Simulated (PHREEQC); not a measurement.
Silver or lead bath

Solution (25 °C): 2.1 mmol/kgw PbCl2, 2.2 mmol/kgw KNO3 and 0.41 mmol/kgw Cu(NO3)2. Closed to the air; pH follows from the charge balance.

Equilibrium calculation in PHREEQC: ion-association model, wateq4f.dat.

Each row changes one thing in this solution. This is a speciation only: nothing precipitates in the calculation.

```json
[
 {"case": "as made", "pH": "5.25", "ionic strength (mol/kgw)": "0.00921", "Cl- (mol/kgw)": "0.00400", "Pb+2 (mol/kgw)": "0.00184", "PbCl+ (mol/kgw)": "0.000197", "PbNO3+ (mol/kgw)": "5.41e-5", "SI of Pb(OH)2 (Pb(OH)2)": "-0.57", "SI of Cotunnite (PbCl2)": "-3.02"},
 {"case": "diluted 5-fold with water", "pH": "5.54", "ionic strength (mol/kgw)": "0.00192", "Cl- (mol/kgw)": "0.000829", "Pb+2 (mol/kgw)": "0.000404", "PbCl+ (mol/kgw)": "1.10e-5", "PbNO3+ (mol/kgw)": "2.95e-6", "SI of Pb(OH)2 (Pb(OH)2)": "-0.55", "SI of Cotunnite (PbCl2)": "-4.91"},
 {"case": "temperature from 25 to 10 °C", "pH": "5.25", "ionic strength (mol/kgw)": "0.00933", "Cl- (mol/kgw)": "0.00406", "Pb+2 (mol/kgw)": "0.00190", "PbCl+ (mol/kgw)": "0.000140", "PbNO3+ (mol/kgw)": "5.61e-5", "SI of Pb(OH)2 (Pb(OH)2)": "-1.09", "SI of Cotunnite (PbCl2)": "-2.77"},
 {"case": "0.0033 mol/kgw H2SO4 added", "pH": "2.28", "ionic strength (mol/kgw)": "0.0154", "Cl- (mol/kgw)": "0.00406", "Pb+2 (mol/kgw)": "0.00136", "PbCl+ (mol/kgw)": "0.000134", "PbNO3+ (mol/kgw)": "3.64e-5", "SI of Pb(OH)2 (Pb(OH)2)": "-6.68", "SI of Cotunnite (PbCl2)": "-3.20"},
 {"case": "Cu(NO3)2 replaced by Pb(NO3)2 at the same molality", "pH": "5.25", "ionic strength (mol/kgw)": "0.00912", "Cl- (mol/kgw)": "0.00396", "Pb+2 (mol/kgw)": "0.00220", "PbCl+ (mol/kgw)": "0.000234", "PbNO3+ (mol/kgw)": "6.46e-5", "SI of Pb(OH)2 (Pb(OH)2)": "-0.48", "SI of Cotunnite (PbCl2)": "-2.95"}
]
```

Species that the database lacks are ignored. Some of these states are supersaturated (in Anglesite, for instance). Constants without temperature data keep their 25 °C values here.
